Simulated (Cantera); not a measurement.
Input (Python, Cantera):

```python
import numpy as np
import cantera as ct

gas = ct.Solution("gri30.yaml")
gas.TPX = 1473, 14000, {'CH4': 1, 'CO2': 0.57, 'N2': 0.0062}
reactor = ct.IdealGasConstPressureReactor(gas, energy="off", clone=False)
net = ct.ReactorNet([reactor])
net.rtol, net.atol = 1e-08, 1e-18
show = ['CH4', 'CO2', 'CH2', 'CH2CO', 'HCO', 'CO']
times = np.geomspace(1e-06, 300, 12)

steps = ct.SolutionArray(gas, extra=["t"])
rows = []
print(f"{'t/s':>10s}{'T/K':>9s}{'P/Pa':>11s}" + "".join(f"{s:>11s}" for s in show))
for t in times:
    while net.time < t:
        t_next = net.step()
        steps.append(gas.state, t=t_next)
    rows.append([np.interp(t, steps.t, y) for y in (steps.T, steps.P, *steps(*show).X.T)])
    print(f"{t:10.3e}{rows[-1][0]:9.1f}{rows[-1][1]:11.4g}" + "".join(f"{x:11.3e}" for x in rows[-1][2:]))
rate = np.gradient(steps.T, steps.t)
print("integrator steps:", len(steps.t))
if steps.T.max() > steps.T[0] + 200:
    print(f"time of steepest temperature rise: {steps.t[rate.argmax()]:.4e} s")
gas.TPX = 1473, 14000, {'CH4': 1, 'CO2': 0.57, 'N2': 0.0062}
gas.equilibrate("TP")
print(f"equilibrium (TP): T = {gas.T:.1f} K  " + "  ".join(f"{s} {gas[s].X[0]:.3e}" for s in show))
```

Output:

```
       t/s      T/K       P/Pa        CH4        CO2        CH2      CH2CO        HCO         CO
 1.000e-06   1473.0    1.4e+04  6.344e-01  3.616e-01  1.125e-16  5.691e-24  7.535e-20  1.133e-10
 5.897e-06   1473.0    1.4e+04  6.344e-01  3.616e-01  8.852e-15  3.106e-21  1.530e-18  1.188e-09
 3.478e-05   1473.0    1.4e+04  6.344e-01  3.616e-01  3.813e-13  7.893e-19  1.312e-17  7.695e-09
 2.051e-04   1473.0    1.4e+04  6.344e-01  3.616e-01  1.386e-11  1.689e-16  9.477e-16  4.625e-08
 1.209e-03   1473.0    1.4e+04  6.343e-01  3.616e-01  4.073e-10  3.553e-14  7.252e-13  3.072e-07
 7.132e-03   1473.0    1.4e+04  6.336e-01  3.616e-01  2.736e-09  7.185e-12  9.417e-11  4.051e-06
 4.206e-02   1473.0    1.4e+04  6.259e-01  3.605e-01  9.163e-09  1.719e-09  1.060e-09  1.066e-04
 2.480e-01   1473.0    1.4e+04  5.606e-01  3.445e-01  8.679e-09  3.702e-07  1.076e-09  2.980e-03
 1.463e+00   1473.0    1.4e+04  3.633e-01  2.583e-01  5.749e-09  7.480e-06  5.786e-10  4.517e-02
 8.626e+00   1473.0    1.4e+04  9.645e-02  5.796e-02  6.717e-09  3.127e-05  8.008e-10  1.967e-01
 5.087e+01   1473.0    1.4e+04  3.117e-02  2.238e-02  2.593e-09  1.044e-05  1.582e-09  2.816e-01
 3.000e+02   1473.0    1.4e+04  1.807e-02  3.176e-03  7.244e-10  8.862e-07  2.231e-09  3.569e-01
integrator steps: 1854
equilibrium (TP): T = 1473.0 K  CH4 1.581e-02  CO2 1.246e-07  CH2 5.361e-10  CH2CO 1.592e-07  HCO 2.348e-09  CO 3.687e-01
```

Cantera simulation using GRI-Mech 3.0 (53 species, 325 reactions); the numbers are that mechanism's predictions, not measurements. GRI-Mech 3.0 stops at C3 and has no aromatics, soot or wall deposition, so with more carbon than oxygen in the feed, carbon stays in small species such as C2H2 where larger ones or solid carbon would form.
